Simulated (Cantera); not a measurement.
A Cantera script and what it prints.

```python
import numpy as np
import cantera as ct

gas_names = [...]  # 109 gases of nasa_gas.yaml made of C, Cl, H, Si
cond_names = """
    C(gr) C6H6(L) C7H8(L) C8H18(L),n-octa Si(cr) Si(L) SiC(b)
""".split()


# ... load() reads the species with a 1 bar reference pressure and builds the phases ...
atoms = {
    'SiCl4': {'Si': 1, 'CL': 4},
    'CH4': {'C': 1, 'H': 4},
    'H2': {'H': 2},
}
top_T = {'C(gr)': 4500, 'SiC(b)': 3050}  # K; cautious upper limits of use, not melting points


# ... equilibrate(T, P, feed) seeds the gas with the atoms and calls Mixture.equilibrate('TP', solver="vcs", rtol=1e-11, max_steps=5000) ...
results = []
P = 24000  # Pa
for T in [1948, 1998, 2048, 2098, 2148, 2198, 2248, 2298, 2348, 2398, 2448]:
    for m in [0.025, 0.031, 0.038, 0.047, 0.058, 0.072, 0.088, 0.11, 0.13, 0.17]:
        feed = {'SiCl4': 1, 'CH4': m, 'H2': 24}  # mol
        mix = equilibrate(T, P, feed)
        results.append((T, P, feed, dict(zip(mix.species_names, mix.species_moles))))

for T, P, feed, n in results:
    print(f"{T:7g} {feed['CH4']:10.4g}  " + (" + ".join(c for c in cond_names if n.get(c, 0) > 1e-12) or "gas only"))
```

It prints:

```
   1948      0.025  Si(L) + SiC(b)
   1948      0.031  Si(L) + SiC(b)
   1948      0.038  Si(L) + SiC(b)
   1948      0.047  Si(L) + SiC(b)
   1948      0.058  Si(L) + SiC(b)
   1948      0.072  Si(L) + SiC(b)
   1948      0.088  Si(L) + SiC(b)
   1948       0.11  Si(L) + SiC(b)
   1948       0.13  Si(L) + SiC(b)
   1948       0.17  Si(L) + SiC(b)
   1998      0.025  Si(L) + SiC(b)
   1998      0.031  Si(L) + SiC(b)
   1998      0.038  Si(L) + SiC(b)
   1998      0.047  Si(L) + SiC(b)
   1998      0.058  Si(L) + SiC(b)
   1998      0.072  Si(L) + SiC(b)
   1998      0.088  Si(L) + SiC(b)
   1998       0.11  Si(L) + SiC(b)
   1998       0.13  Si(L) + SiC(b)
   1998       0.17  Si(L) + SiC(b)
   2048      0.025  Si(L) + SiC(b)
   2048      0.031  Si(L) + SiC(b)
   2048      0.038  Si(L) + SiC(b)
   2048      0.047  Si(L) + SiC(b)
   2048      0.058  Si(L) + SiC(b)
   2048      0.072  Si(L) + SiC(b)
   2048      0.088  Si(L) + SiC(b)
   2048       0.11  Si(L) + SiC(b)
   2048       0.13  Si(L) + SiC(b)
   2048       0.17  Si(L) + SiC(b)
   2098      0.025  Si(L) + SiC(b)
   2098      0.031  Si(L) + SiC(b)
   2098      0.038  Si(L) + SiC(b)
   2098      0.047  Si(L) + SiC(b)
   2098      0.058  Si(L) + SiC(b)
   2098      0.072  Si(L) + SiC(b)
   2098      0.088  Si(L) + SiC(b)
   2098       0.11  Si(L) + SiC(b)
   2098       0.13  Si(L) + SiC(b)
   2098       0.17  Si(L) + SiC(b)
   2148      0.025  Si(L) + SiC(b)
   2148      0.031  Si(L) + SiC(b)
   2148      0.038  Si(L) + SiC(b)
   2148      0.047  Si(L) + SiC(b)
   2148      0.058  Si(L) + SiC(b)
   2148      0.072  Si(L) + SiC(b)
   2148      0.088  Si(L) + SiC(b)
   2148       0.11  Si(L) + SiC(b)
   2148       0.13  Si(L) + SiC(b)
   2148       0.17  Si(L) + SiC(b)
   2198      0.025  Si(L) + SiC(b)
   2198      0.031  Si(L) + SiC(b)
   2198      0.038  Si(L) + SiC(b)
   2198      0.047  Si(L) + SiC(b)
   2198      0.058  Si(L) + SiC(b)
   2198      0.072  Si(L) + SiC(b)
   2198      0.088  Si(L) + SiC(b)
   2198       0.11  Si(L) + SiC(b)
   2198       0.13  Si(L) + SiC(b)
   2198       0.17  Si(L) + SiC(b)
   2248      0.025  Si(L) + SiC(b)
   2248      0.031  Si(L) + SiC(b)
   2248      0.038  Si(L) + SiC(b)
   2248      0.047  Si(L) + SiC(b)
   2248      0.058  Si(L) + SiC(b)
   2248      0.072  Si(L) + SiC(b)
   2248      0.088  Si(L) + SiC(b)
   2248       0.11  Si(L) + SiC(b)
   2248       0.13  Si(L) + SiC(b)
   2248       0.17  Si(L) + SiC(b)
   2298      0.025  Si(L) + SiC(b)
   2298      0.031  Si(L) + SiC(b)
   2298      0.038  Si(L) + SiC(b)
   2298      0.047  Si(L) + SiC(b)
   2298      0.058  Si(L) + SiC(b)
   2298      0.072  Si(L) + SiC(b)
   2298      0.088  Si(L) + SiC(b)
   2298       0.11  Si(L) + SiC(b)
   2298       0.13  Si(L) + SiC(b)
   2298       0.17  Si(L) + SiC(b)
   2348      0.025  Si(L) + SiC(b)
   2348      0.031  Si(L) + SiC(b)
   2348      0.038  Si(L) + SiC(b)
   2348      0.047  Si(L) + SiC(b)
   2348      0.058  Si(L) + SiC(b)
   2348      0.072  Si(L) + SiC(b)
   2348      0.088  Si(L) + SiC(b)
   2348       0.11  Si(L) + SiC(b)
   2348       0.13  Si(L) + SiC(b)
   2348       0.17  SiC(b)
   2398      0.025  Si(L)
   2398      0.031  Si(L)
   2398      0.038  Si(L)
   2398      0.047  Si(L) + SiC(b)
   2398      0.058  SiC(b)
   2398      0.072  SiC(b)
   2398      0.088  SiC(b)
   2398       0.11  SiC(b)
   2398       0.13  SiC(b)
   2398       0.17  SiC(b)
   2448      0.025  gas only
   2448      0.031  gas only
   2448      0.038  gas only
   2448      0.047  gas only
   2448      0.058  gas only
   2448      0.072  SiC(b)
   2448      0.088  SiC(b)
   2448       0.11  SiC(b)
   2448       0.13  SiC(b)
   2448       0.17  SiC(b)
```

Cantera equilibrium calculation (NASA polynomials, part measured and part estimated; ideal gas, pure solids and liquids). Mutual solubility and eutectic melting of coexisting phases are not modelled. The tables' values for SiCl3 are old estimates.
